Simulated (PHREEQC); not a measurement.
NH3 is added in steps, without added water, to 1 kg of water holding 1.8 mmol/kgw HF, 0.2 mmol/kgw NaF, 5.4 mmol/kgw H2SiF6 and 27 mmol/kgw H2SO4, at 30 °C. Oxygen is held at 0.21 atm. CO2 from the air is kept out. Precipitation was switched off in this run.

Base run: PHREEQC, ion-association model, wateq4f.dat. Each further column changes one thing. The table gives H4SiO4 (mol/kgw).

```json
[
 {"NH3 added (mol)": "0", "base": "0.000785", "Davies equation for every ion": "0.000771", "metal-ligand complexes left out": "0.000785", "all activity coefficients set to 1": "0.000951", "Debye-Hückel limiting law": "0.000725"},
 {"NH3 added (mol)": "0.021", "base": "0.000656", "Davies equation for every ion": "0.000645", "metal-ligand complexes left out": "0.000656", "all activity coefficients set to 1": "0.000789", "Debye-Hückel limiting law": "0.000607"},
 {"NH3 added (mol)": "0.0385", "base": "0.000525", "Davies equation for every ion": "0.000516", "metal-ligand complexes left out": "0.000525", "all activity coefficients set to 1": "0.000623", "Debye-Hückel limiting law": "0.000487"},
 {"NH3 added (mol)": "0.0595", "base": "0.000328", "Davies equation for every ion": "0.000323", "metal-ligand complexes left out": "0.000328", "all activity coefficients set to 1": "0.000377", "Debye-Hückel limiting law": "0.000310"},
 {"NH3 added (mol)": "0.0805", "base": "0.00355", "Davies equation for every ion": "0.00355", "metal-ligand complexes left out": "0.00355", "all activity coefficients set to 1": "0.00356", "Debye-Hückel limiting law": "0.00355"},
 {"NH3 added (mol)": "0.1015", "base": "0.00510", "Davies equation for every ion": "0.00510", "metal-ligand complexes left out": "0.00510", "all activity coefficients set to 1": "0.00516", "Debye-Hückel limiting law": "0.00508"},
 {"NH3 added (mol)": "0.119", "base": "0.00475", "Davies equation for every ion": "0.00476", "metal-ligand complexes left out": "0.00475", "all activity coefficients set to 1": "0.00486", "Debye-Hückel limiting law": "0.00471"},
 {"NH3 added (mol)": "0.14", "base": "0.00439", "Davies equation for every ion": "0.00440", "metal-ligand complexes left out": "0.00439", "all activity coefficients set to 1": "0.00456", "Debye-Hückel limiting law": "0.00433"}
]
```

In at least one series the solution becomes supersaturated in solids that the run did not let form, among them Quartz. SiF6-2 is the database's only silicon fluoride.
